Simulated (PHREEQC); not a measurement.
PHREEQC input (ion-association model, phreeqc.dat):

```
SOLUTION 1
  temp 25
  units mol/kgw
  pH 7 charge
  Cl 0.312
  K 0.28
  Mg 0.016
END
```

Output (species under 1e-08 mol/kgw left out):

```
Initial solution 1.

-----------------------------Solution composition------------------------------

	Elements           Molality       Moles

	Cl                3.120e-01   3.120e-01
	K                 2.800e-01   2.800e-01
	Mg                1.600e-02   1.600e-02

----------------------------Description of solution----------------------------

                                       pH  =   6.758      Charge balance
                                       pe  =   4.000
    Specific Conductance (µS/cm,  25°C)  = 34230
                        Density (g/cm³)  =   1.01120
                               Volume (L)  =   1.01107
                        Activity of water  =   0.990
                 Ionic strength (mol/kgw)  =   3.280e-01
                       Mass of water (kg)  =   1.000e+00
                 Total alkalinity (eq/kg)  =   4.357e-17
                       Temperature (°C)  =  25.00
                  Electrical balance (eq)  =   4.374e-12
 Percent error, 100*(Cat-|An|)/(Cat+|An|)  =   0.00
                               Iterations  =   4
                                  Total H  = 1.110124e+02
                                  Total O  = 5.550622e+01

----------------------------Distribution of species----------------------------

                                               Log       Log       Log    mole V
   Species          Molality    Activity  Molality  Activity     Gamma  cm³/mol

   H+              2.242e-07   1.746e-07    -6.649    -6.758    -0.108      0.00
   OH-             8.605e-08   5.736e-08    -7.065    -7.241    -0.176     -3.24
   H2O             5.551e+01   9.897e-01     1.744    -0.005     0.000     18.07
Cl            3.120e-01
   Cl-             3.120e-01   2.119e-01    -0.506    -0.674    -0.168     18.57
K             2.800e-01
   K+              2.800e-01   1.888e-01    -0.553    -0.724    -0.171      9.44
Mg            1.600e-02
   Mg+2            1.600e-02   4.960e-03    -1.796    -2.305    -0.509    -20.74
   MgOH+           1.381e-07   1.021e-07    -6.860    -6.991    -0.131     (0)

------------------------------Saturation indices-------------------------------

  Phase               SI** log IAP   log K(298 K,   1 atm)

  H2(g)           -21.56    -24.67   -3.10  H2
  H2O(g)           -1.51     -0.00    1.50  H2O
  O2(g)           -40.17    -43.06   -2.89  O2
  Sylvite          -2.30     -1.40    0.90  KCl

**For a gas, SI = log10(fugacity). Fugacity = pressure * phi / 1 atm.
  For ideal gases, phi = 1.
```

No solid was allowed to form. Species that the database lacks are ignored. Rows of some solids may be left out of the saturation table. The pe isn't typed and stays at its default of 4, so the indices of metals, sulfur and redox gases mean little.
